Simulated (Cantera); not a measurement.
A Cantera script and its output.

```python
import numpy as np
import cantera as ct

gas = ct.Solution("gri30.yaml")
gas.TPX = 1325, 110000, {'C2H6': 0.028, 'O2': 0.0099, 'N2': 1}
reactor = ct.IdealGasConstPressureReactor(gas, energy="off", clone=False)
net = ct.ReactorNet([reactor])
net.rtol, net.atol = 1e-08, 1e-18
show = ['C2H6', 'O2', 'CH3', 'H2', 'HO2', 'H2O', 'CH2O']
times = np.geomspace(2e-06, 200, 9)

steps = ct.SolutionArray(gas, extra=["t"])
rows = []
print(f"{'t/s':>10s}{'T/K':>9s}{'P/Pa':>11s}" + "".join(f"{s:>11s}" for s in show))
for t in times:
    while net.time < t:
        t_next = net.step()
        steps.append(gas.state, t=t_next)
    rows.append([np.interp(t, steps.t, y) for y in (steps.T, steps.P, *steps(*show).X.T)])
    print(f"{t:10.3e}{rows[-1][0]:9.1f}{rows[-1][1]:11.4g}" + "".join(f"{x:11.3e}" for x in rows[-1][2:]))
rate = np.gradient(steps.T, steps.t)
print("integrator steps:", len(steps.t))
if steps.T.max() > steps.T[0] + 200:
    print(f"time of steepest temperature rise: {steps.t[rate.argmax()]:.4e} s")
gas.TPX = 1325, 110000, {'C2H6': 0.028, 'O2': 0.0099, 'N2': 1}
gas.equilibrate("TP")
print(f"equilibrium (TP): T = {gas.T:.1f} K  " + "  ".join(f"{s} {gas[s].X[0]:.3e}" for s in show))
```

It prints:

```
       t/s      T/K       P/Pa       C2H6         O2        CH3         H2        HO2        H2O       CH2O
 2.000e-06   1325.0    1.1e+05  2.698e-02  9.538e-03  2.530e-06  4.123e-09  3.384e-10  3.129e-10  3.123e-10
 2.000e-05   1325.0    1.1e+05  2.696e-02  9.538e-03  2.314e-05  2.628e-06  2.228e-07  1.385e-07  3.902e-08
 2.000e-04   1325.0    1.1e+05  2.551e-02  9.410e-03  9.649e-05  1.101e-03  1.900e-05  1.241e-04  5.831e-05
 2.000e-03   1325.0    1.1e+05  4.277e-03  4.496e-03  1.351e-04  2.144e-02  9.985e-06  4.095e-03  3.155e-04
 2.000e-02   1325.0    1.1e+05  4.551e-05  2.176e-04  1.088e-05  3.495e-02  7.008e-08  6.222e-03  6.204e-06
 2.000e-01   1325.0    1.1e+05  5.508e-06  2.040e-05  1.979e-06  3.900e-02  1.845e-09  6.266e-03  2.910e-07
 2.000e+00   1325.0    1.1e+05  2.122e-06  4.955e-08  1.087e-06  4.010e-02  2.654e-12  6.215e-03  1.885e-09
 2.000e+01   1325.0    1.1e+05  2.157e-06  3.977e-17  1.114e-06  4.010e-02  5.745e-20  5.837e-03  1.382e-09
 2.000e+02   1325.0    1.1e+05  2.292e-06  2.982e-17  1.203e-06  4.019e-02  4.784e-20  4.719e-03  1.298e-09
integrator steps: 2089
equilibrium (TP): T = 1325.0 K  C2H6 7.703e-07  O2 4.977e-27  CH3 6.905e-07  H2 5.205e-02  HO2 1.561e-30  H2O 2.852e-08  CH2O 4.794e-10
```

Model: GRI-Mech 3.0 (53 species, 325 reactions), integrated in Cantera. GRI-Mech 3.0 stops at C3 and has no aromatics, soot or wall deposition, so with more carbon than oxygen in the feed, carbon stays in small species such as C2H2 where larger ones or solid carbon would form.
